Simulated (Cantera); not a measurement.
# Stirred combustor or abatement burner

A perfectly stirred reactor is fed with 3.27 % C2H4, 13.4 % O2, 83.3 % N2, at 3750 Torr; it is adiabatic with a 750 K inlet, and is followed from long to short residence time, starting on the burning branch (τ in s: 0.055, 0.029, 0.015, 0.0078, 0.0041, 0.0021, 0.0011, 0.00059, 0.00031, 0.00016, 8.4e-05).

Model: GRI-Mech 3.0 (53 species, 325 reactions), integrated in Cantera. GRI-Mech 3.0 was tuned for natural gas; its chemistry of ethylene as a main component is partial and can be far from experiment.

| τ (s) | T (K) | x C2H4 | x O2 | x HCN | x NO2 | x HCO | x CO2 | x H2 |
|---|---|---|---|---|---|---|---|---|
| 0.055 | 1932 | 2.78e-6 | 0.0362 | 2.04e-8 | 2.15e-7 | 4.23e-9 | 0.0649 | 6.33e-5 |
| 0.029 | 1930 | 4.38e-6 | 0.0363 | 2.53e-8 | 1.94e-7 | 8.22e-9 | 0.0647 | 8.76e-5 |
| 0.015 | 1926 | 6.81e-6 | 0.0364 | 3.19e-8 | 1.80e-7 | 1.65e-8 | 0.0645 | 0.000126 |
| 0.0078 | 1921 | 1.03e-5 | 0.0365 | 4.03e-8 | 1.66e-7 | 3.33e-8 | 0.0640 | 0.000185 |
| 0.0041 | 1914 | 1.53e-5 | 0.0368 | 5.03e-8 | 1.47e-7 | 6.72e-8 | 0.0634 | 0.000270 |
| 0.0021 | 1904 | 2.29e-5 | 0.0372 | 6.34e-8 | 1.24e-7 | 1.41e-7 | 0.0624 | 0.000399 |
| 0.0011 | 1889 | 3.38e-5 | 0.0378 | 8.13e-8 | 1.00e-7 | 2.89e-7 | 0.0611 | 0.000573 |
| 0.00059 | 1870 | 4.94e-5 | 0.0386 | 1.08e-7 | 8.07e-8 | 5.77e-7 | 0.0593 | 0.000800 |
| 0.00031 | 1844 | 7.48e-5 | 0.0398 | 1.53e-7 | 6.46e-8 | 1.17e-6 | 0.0567 | 0.00110 |
| 0.00016 | 1806 | 0.000119 | 0.0417 | 2.25e-7 | 5.09e-8 | 2.42e-6 | 0.0530 | 0.00148 |
| 8.4e-5 | 1757 | 0.000204 | 0.0444 | 3.29e-7 | 3.81e-8 | 4.85e-6 | 0.0478 | 0.00193 |
x: mole fraction; the columns are a selection and need not sum to one.
